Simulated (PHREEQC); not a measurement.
A solution holds 0.56 mol/kgw Na2SO4, 0.25 mol/kgw SrCl2, 0.38 mol/kgw KBr and 0.022 mol/kgw NaOH, at 25 °C. Closed to the air; pH follows from the charge balance.

Equilibrium calculation in PHREEQC: Pitzer model, pitzer.dat.

### Question
The ionic strength comes out as 2.83 mol/kgw. What activity coefficients do K+, Cl-, OH-, Br-, Na+ get?

### Answer
K+ 0.52, Cl- 0.57, OH- 0.41, Br- 0.60, Na+ 0.60. Single-ion values are on the MacInnes scale.

Precipitation was switched off in this run. Saturation is exceeded, for instance for Celestite; the values hold only as long as no solid forms. In brines, pH and single-ion activities rest on the MacInnes convention.
